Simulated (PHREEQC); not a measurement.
Part of a PHREEQC output (ion-association model, phreeqc.dat) (species under 1e-09 mol/kgw left out):

```
Initial solution 1.

-----------------------------Solution composition------------------------------

	Elements           Molality       Moles

	C(4)              1.100e-02   1.100e-02
	N(-3)             2.700e-02   2.700e-02

----------------------------Description of solution----------------------------

                                       pH  =   9.366      Charge balance
                                       pe  =   4.000
    Specific Conductance (µS/cm,  25°C)  = 1427
                        Density (g/cm³)  =   0.99738
                               Volume (L)  =   1.00377
                        Activity of water  =   0.999
                 Ionic strength (mol/kgw)  =   1.395e-02
                       Mass of water (kg)  =   1.000e+00
                 Total alkalinity (eq/kg)  =   2.700e-02
                       Total CO2 (mol/kg)  =   1.100e-02
                       Temperature (°C)  =  25.00
                  Electrical balance (eq)  =   1.474e-16
 Percent error, 100*(Cat-|An|)/(Cat+|An|)  =   0.00
                               Iterations  =   6
                                  Total H  = 1.111155e+02
                                  Total O  = 5.553924e+01

----------------------------Distribution of species----------------------------

                                               Log       Log       Log    mole V
   Species          Molality    Activity  Molality  Activity     Gamma  cm³/mol

   OH-             2.655e-05   2.350e-05    -4.576    -4.629    -0.053     -4.01
   H2O             5.551e+01   9.994e-01     1.744    -0.000     0.000     18.07
C(4)          1.100e-02
   HCO3-           9.528e-03   8.495e-03    -2.021    -2.071    -0.050     24.79
   CO3-2           1.464e-03   9.256e-04    -2.834    -3.034    -0.199     -4.94
   CO2             8.200e-06   8.227e-06    -5.086    -5.085     0.001     34.43
N(-3)         2.700e-02
   NH3             1.452e-02   1.456e-02    -1.838    -1.837     0.001     24.42
   NH4+            1.248e-02   1.100e-02    -1.904    -1.959    -0.055     18.04

------------------------------Saturation indices-------------------------------

  Phase               SI** log IAP   log K(298 K,   1 atm)

  CO2(g)           -3.62     -5.08   -1.47  CO2
  H2(g)           -26.78    -29.88   -3.10  H2
  H2O(g)           -1.50     -0.00    1.50  H2O
  NH3(g)           -3.63     -1.84    1.80  NH3
  O2(g)           -29.72    -32.62   -2.89  O2

**For a gas, SI = log10(fugacity). Fugacity = pressure * phi / 1 atm.
  For ideal gases, phi = 1.
```

Task: What share of the C does its main species hold, and what mean charge does dissolved C carry?

Result: HCO3- holds 87 % of the C; over all its species the charge per C is -1.13.

This is a speciation only: nothing precipitates in the calculation. Carbamate, which ammonia and carbonate form, is missing from the database. Rows of some solids may be left out of the saturation table. The pe isn't typed and stays at its default of 4, so the indices of metals, sulfur and redox gases mean little.
